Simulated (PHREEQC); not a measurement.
1.7 g of hydrous ferric oxide (600 m²/g; 0.2 weak and 0.005 strong sites per Fe, Dzombak-Morel constants, diffuse double layer) in 1 kg of water with 0.3 mol/kgw of an inert sodium salt and 0.0087 mmol/kgw NaF and 0.38 mmol/kgw PbCl2, at 25 °C; the pH is set by adding NaOH or the inert anion's acid. O2 is buffered at 0.21 atm. CO2 from the air is kept out. Nothing may precipitate in this run.

Base run: PHREEQC, ion-association model, wateq4f.dat. Each further column changes one thing. The table gives F sorbed (%).

```tsv
pH	base	no electrostatic term (-no_edl)	background salt from 0.3 to 0.03 mol/kgw	oxide from 1.7 to 8.5 g/kgw	0.0058 mol/kgw BaCl2 added
3	81.2	3.2	97.5	95.5	80.4
3.67	86.9	5.0	98.3	97.0	86.2
4.33	87.0	5.6	97.9	97.1	86.4
5	83.3	5.6	96.2	96.2	82.7
5.67	74.3	5.5	91.8	93.5	73.6
6.33	58.5	5.7	80.7	87.0	57.7
7	36.7	6.3	56.3	72.3	36.2
7.67	17.2	7.1	25.8	47.3	17.0
8.33	6.3	6.5	8.2	22.4	6.5
9	2.0	3.9	2.2	8.3	2.4
9.67	0.6	1.3	0.6	2.8	0.8
10.33	0.2	0.3	0.2	0.9	0.2
11	0.1	0.1	0.0	0.3	0.0
```

The oxide is taken as insoluble; below pH 4 it would dissolve.
